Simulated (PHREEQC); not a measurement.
Part of a PHREEQC output (ion-association model, phreeqc.dat) (species under 1e-09 mol/kgw left out):

```
Initial solution 1.

-----------------------------Solution composition------------------------------

	Elements           Molality       Moles

	C(4)              2.400e-02   2.400e-02
	K                 8.300e-02   8.300e-02
	P                 3.500e-02   3.500e-02
	Si                3.700e-04   3.700e-04

----------------------------Description of solution----------------------------

                                       pH  =   7.324      Charge balance
                                       pe  =   4.000
    Specific Conductance (µS/cm,  20°C)  = 6933
                        Density (g/cm³)  =   1.00434
                               Volume (L)  =   1.00373
                        Activity of water  =   0.998
                 Ionic strength (mol/kgw)  =   1.061e-01
                       Mass of water (kg)  =   1.000e+00
                 Total alkalinity (eq/kg)  =   4.800e-02
                       Total CO2 (mol/kg)  =   2.400e-02
                       Temperature (°C)  =  20.00
                  Electrical balance (eq)  =   4.158e-12
 Percent error, 100*(Cat-|An|)/(Cat+|An|)  =   0.00
                               Iterations  =   6
                                  Total H  = 1.110800e+02
                                  Total O  = 5.571776e+01

----------------------------Distribution of species----------------------------

                                               Log       Log       Log    mole V
   Species          Molality    Activity  Molality  Activity     Gamma  cm³/mol

   OH-             1.897e-07   1.439e-07    -6.722    -6.842    -0.120     -3.95
   H+              5.757e-08   4.744e-08    -7.240    -7.324    -0.084      0.00
   H2O             5.551e+01   9.976e-01     1.744    -0.001     0.000     18.05
C(4)          2.400e-02
   HCO3-           2.202e-02   1.731e-02    -1.657    -1.762    -0.105     24.80
   CO2             1.936e-03   1.984e-03    -2.713    -2.703     0.011     34.19
   CO3-2           4.024e-05   1.537e-05    -4.395    -4.813    -0.418     -4.60
   (CO2)2          5.947e-08   6.094e-08    -7.226    -7.215     0.011     68.37
K             8.300e-02
   K+              8.160e-02   6.213e-02    -1.088    -1.207    -0.118      9.07
   KHPO4-          1.403e-03   1.103e-03    -2.853    -2.957    -0.105     38.87
P             3.500e-02
   HPO4-2          2.449e-02   9.105e-03    -1.611    -2.041    -0.430      7.91
   H2PO4-          9.107e-03   7.159e-03    -2.041    -2.145    -0.105     33.70
   KHPO4-          1.403e-03   1.103e-03    -2.853    -2.957    -0.105     38.87
   PO4-3           8.553e-07   7.816e-08    -6.068    -7.107    -1.039    -20.52
   H3PO4           4.593e-08   4.706e-08    -7.338    -7.327     0.011     47.12
Si            3.700e-04
   H4SiO4          3.687e-04   3.778e-04    -3.433    -3.423     0.011     52.53
   H3SiO4-         1.280e-06   9.812e-07    -5.893    -6.008    -0.115     28.10

------------------------------Saturation indices-------------------------------

  Phase               SI** log IAP   log K(293 K,   1 atm)

  Chalcedony        0.19     -3.42   -3.61  SiO2
  CO2(g)           -1.30     -2.70   -1.41  CO2
  H2(g)           -22.69    -25.78   -3.09  H2
  H2O(g)           -1.63     -0.00    1.63  H2O
  O2(g)           -39.62    -42.47   -2.85  O2
  Quartz            0.63     -3.42   -4.06  SiO2
  SiO2(a)          -0.67     -3.42   -2.75  SiO2

**For a gas, SI = log10(fugacity). Fugacity = pressure * phi / 1 atm.
  For ideal gases, phi = 1.
```

### Question
What share of the P does its main species hold, and what mean charge does dissolved P carry?

### Answer
HPO4-2 holds 70 % of the P; over all its species the charge per P is -1.70.

This is a speciation only: nothing precipitates in the calculation. Examples of supersaturated solids here: Quartz (slow to form), Chalcedony (slow to form). Others may be too. Rows of some solids may be left out of the saturation table. The pe isn't typed and stays at its default of 4, so the indices of metals, sulfur and redox gases mean little.
